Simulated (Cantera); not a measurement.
An isothermal, constant-pressure homogeneous reactor starts with C₂H₆ : O₂ : N₂ = 0.013 : 0.01 : 1 (molar parts), equivalence ratio 4.5, at 1050 K and 9.87 atm. Integrator tolerance rtol = 1e-08.

Model: GRI-Mech 3.0 (53 species, 325 reactions), integrated in Cantera.

Task: What does this change do: temperature 1050 to 1175 K?

Result: 
```json
[
 {"quantity": "x(C₂H₆) at 4.00 s", "before": "0.000515 (gas-phase equilibrium 3.49e-7)", "after": "8.35e-5 (gas-phase equilibrium 6.57e-7)"},
 {"quantity": "x(O₂) at 4.00 s", "before": "<1e-12 (gas-phase equilibrium <1e-12)", "after": "<1e-12 (gas-phase equilibrium <1e-12)"},
 {"quantity": "x(HCN) at 4.00 s", "before": "1.97e-11 (gas-phase equilibrium 4.42e-5)", "after": "3.72e-10 (gas-phase equilibrium 0.000534)"},
 {"quantity": "x(H₂) at 4.00 s", "before": "0.00548 (gas-phase equilibrium 0.0254)", "after": "0.0106 (gas-phase equilibrium 0.0264)"},
 {"quantity": "x(CH₂O) at 4.00 s", "before": "4.02e-8 (gas-phase equilibrium 2.54e-9)", "after": "2.42e-9 (gas-phase equilibrium 2.48e-9)"},
 {"quantity": "x(OH) at 4.00 s", "before": "1.93e-11 (gas-phase equilibrium <1e-12)", "after": "1.44e-10 (gas-phase equilibrium <1e-12)"},
 {"quantity": "x(NO) at 4.00 s", "before": "3.72e-12 (gas-phase equilibrium <1e-12)", "after": "6.55e-12 (gas-phase equilibrium <1e-12)"}
]
```

Task: What does this change do: pressure from 9.87 atm to 4.93 atm?

Result: 
```json
[
 {"quantity": "x(C₂H₆) at 4.00 s", "before": "0.000515 (gas-phase equilibrium 3.49e-7)", "after": "0.000331 (gas-phase equilibrium 3.32e-7)"},
 {"quantity": "x(O₂) at 4.00 s", "before": "<1e-12 (gas-phase equilibrium <1e-12)", "after": "1.87e-10 (gas-phase equilibrium <1e-12)"},
 {"quantity": "x(HCN) at 4.00 s", "before": "1.97e-11 (gas-phase equilibrium 4.42e-5)", "after": "3.13e-11 (gas-phase equilibrium 8.52e-5)"},
 {"quantity": "x(H₂) at 4.00 s", "before": "0.00548 (gas-phase equilibrium 0.0254)", "after": "0.00696 (gas-phase equilibrium 0.0257)"},
 {"quantity": "x(CH₂O) at 4.00 s", "before": "4.02e-8 (gas-phase equilibrium 2.54e-9)", "after": "3.07e-8 (gas-phase equilibrium 1.29e-9)"},
 {"quantity": "x(OH) at 4.00 s", "before": "1.93e-11 (gas-phase equilibrium <1e-12)", "after": "2.41e-11 (gas-phase equilibrium <1e-12)"},
 {"quantity": "x(NO) at 4.00 s", "before": "3.72e-12 (gas-phase equilibrium <1e-12)", "after": "4.78e-12 (gas-phase equilibrium <1e-12)"}
]
```
